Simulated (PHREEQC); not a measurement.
## Acid rinse or clean: an equilibrium model

Solution (35 °C): 38 mmol/kgw HCl, 64 mmol/kgw AlCl3 and 1.1 mmol/kgw KCl. Closed to the air; pH follows from the charge balance.

All values are PHREEQC results (ion-association model, phreeqc.dat), not measurements.

**Question.** Give the saturation index SI = log(IAP/K) of Gibbsite (Al(OH)3), Sylvite (KCl), before anything precipitates. Which could form?

**Answer.** Gibbsite -5.20; Sylvite -4.91. All of them are undersaturated. (pH 1.53.)
